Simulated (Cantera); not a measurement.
Cantera with NASA thermochemical tables; ideal gases at 1 bar, condensed phases pure. Values are per mole of reaction as written; species without (g) are pure solids or liquids, kept so even where they would boil at 1 bar.

3 FeSO4 = Fe + Fe2(SO4)3

| T (K) | ΔH° (kJ) | ΔS° (J/K) | ΔG° (kJ) | log10 K |
|---|---|---|---|---|
| 300 | ___ | ___ | ___ | ___ |
| 373 | 202.6 | -30.9 | 214.1 | -29.99 |
| 423 | 201.8 | -32.9 | 215.7 | -26.64 |
| 473 | 201.0 | -34.7 | 217.4 | -24.01 |
| 523 | 200.1 | -36.5 | 219.2 | -21.89 |
| 573 | 199.2 | -38.1 | 221.1 | -20.15 |
| 623 | ___ | ___ | ___ | ___ |
| 673 | 197.3 | -41.1 | 225.0 | -17.46 |
| 723 | 196.4 | -42.5 | 227.1 | -16.41 |
| 773 | 195.5 | -43.7 | 229.3 | -15.49 |

**Question.** Some entries are withheld; supply them.

**Answer.** 
- 300, ΔH° (kJ): 203.6
- 300, ΔS° (J/K): -28.1
- 300, ΔG° (kJ): 212.0
- 300, log10 K: -36.91
- 623, ΔH° (kJ): 198.3
- 623, ΔS° (J/K): -39.7
- 623, ΔG° (kJ): 223.0
- 623, log10 K: -18.70
